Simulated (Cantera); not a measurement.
# Ignition delay

Mixture: C2H4 : O2 : N2 = 1 : 2.73 : 10.3 (molar parts), at 3.40 bar, adiabatic and at constant volume. Ignition delay is the time to a rise of 400 K.

Detailed kinetics in Cantera: GRI-Mech 3.0 (53 species, 325 reactions). GRI-Mech 3.0 was tuned for natural gas; its chemistry of ethylene as a main component is partial and can be far from experiment.

```
T0 (K)  delay (ms)
------  ----------
1050          47.6
1125          5.43
1200         0.660
1275         0.112
1350        0.0331
1425        0.0166
1500        0.0104
1575       0.00729
1650       0.00544
```

| Quantity | Value |
|---|---|
| apparent activation energy between 1500 and 1650 K | 89 kJ/mol |
